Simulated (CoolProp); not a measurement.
A single-stage vapour-compression cycle with R1123: evaporating at 276.15 K (dew point), condensing at 304.15 K (bubble point), superheat 5 K, subcooling 2 K, compressor efficiency 0.75, no pressure losses. Each further row changes one setting.

Computed with CoolProp (reference Helmholtz-energy equation of state, Akasaka 2020).

```json
[
 {"case": "as stated", "cooling COP": "?", "pressure ratio": "2.07", "discharge temperature (K)": "321.1", "refrigerating effect (kJ/kg)": "132", "volumetric capacity (kJ/m³)": "6730"},
 {"case": "evaporating temperature 281.15 K", "cooling COP": "?", "pressure ratio": "1.80", "discharge temperature (K)": "318.9", "refrigerating effect (kJ/kg)": "134", "volumetric capacity (kJ/m³)": "7910"},
 {"case": "condensing temperature 299.15 K", "cooling COP": "7.42", "pressure ratio": "1.84", "discharge temperature (K)": "?", "refrigerating effect (kJ/kg)": "?", "volumetric capacity (kJ/m³)": "?"},
 {"case": "subcooling 7 K", "cooling COP": "6.21", "pressure ratio": "2.07", "discharge temperature (K)": "321.1", "refrigerating effect (kJ/kg)": "141", "volumetric capacity (kJ/m³)": "7180"},
 {"case": "superheat 15 K", "cooling COP": "?", "pressure ratio": "2.07", "discharge temperature (K)": "331.1", "refrigerating effect (kJ/kg)": "?", "volumetric capacity (kJ/m³)": "6790"},
 {"case": "compressor efficiency 0.65", "cooling COP": "?", "pressure ratio": "2.07", "discharge temperature (K)": "324.0", "refrigerating effect (kJ/kg)": "132", "volumetric capacity (kJ/m³)": "6730"}
]
```

Q: Fill in the missing entries.

A: 
- as stated, cooling COP: 5.82
- evaporating temperature 281.15 K, cooling COP: 7.38
- condensing temperature 299.15 K, discharge temperature (K): 314.2
- condensing temperature 299.15 K, refrigerating effect (kJ/kg): 140
- condensing temperature 299.15 K, volumetric capacity (kJ/m³): 7170
- superheat 15 K, cooling COP: 5.84
- superheat 15 K, refrigerating effect (kJ/kg): 142
- compressor efficiency 0.65, cooling COP: 5.04
